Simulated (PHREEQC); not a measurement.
Make-up at 25 °C: 0.025 mol HF, 0.00035 mol (CH3)4NF, 0.00042 mol H2SiF6 and 0.00068 mol H3PO4 per kg of water. Closed to the air; pH follows from the charge balance.

The numbers come from PHREEQC with the ion-association model, wateq4f.dat.

Question: The ionic strength comes out as 0.00529 mol/kgw. What activity coefficients do F-, SiF6-2, H+, HF2-, H2PO4- get?

Answer: F- 0.92, SiF6-2 0.74, H+ 0.93, HF2- 0.92, H2PO4- 0.93.

No solid was allowed to form. Complexes and solids missing from the database can't appear. (CH3)4N+ isn't in the database: it is added as a free cation with an ion size of 4 Å. wateq4f.dat counts part of the HF as a dimer, H2F2, which phreeqc.dat doesn't know; its constant is uncertain. H3PO4, which wateq4f.dat lacks, is added to it with the constant of phreeqc.dat. SiF6-2 is the database's only silicon fluoride.
